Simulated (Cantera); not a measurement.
A perfectly stirred reactor is fed with C2H4 : O2 : N2 = 1 : 4.55 : 17.1 (molar parts), equivalence ratio 0.66, at 760 Torr; it is adiabatic with a 675 K inlet, and is followed from long to short residence time, starting on the burning branch (τ in s: 0.13, 0.062, 0.03, 0.015, 0.0072, 0.0035, 0.0017, 0.00083, 0.0004, 0.0002, 9.6e-05).

Computed with Cantera and GRI-Mech 3.0 (53 species, 325 reactions). GRI-Mech 3.0 was tuned for natural gas; its chemistry of ethylene as a main component is partial and can be far from experiment.

Q: What does this change do: inlet temperature 675 to 375 K?

A: 
| quantity | before | after |
|---|---|---|
| blow-out, bracketed by the residence times tried | burning at 96.0 µs, the shortest tried | burning at 96.0 µs, the shortest tried |
| x(C2H4) at τ = 0.130 s | 9.96e-7 | 2.51e-6 |
| x(O2) at τ = 0.130 s | 0.0673 | 0.0682 |
| x(O) at τ = 0.130 s | 0.000787 | 0.000331 |
| x(H) at τ = 0.130 s | 0.000132 | 4.36e-5 |
| x(NO) at τ = 0.130 s | 0.00211 | 0.000221 |
| x(C2H4) at τ = 3.50 ms | 1.42e-5 | 2.34e-5 |
| x(O2) at τ = 3.50 ms | 0.0700 | 0.0700 |
| x(O) at τ = 3.50 ms | 0.00328 | 0.00241 |
| x(H) at τ = 3.50 ms | 0.00115 | 0.000897 |
| x(NO) at τ = 3.50 ms | 0.000213 | 4.57e-5 |
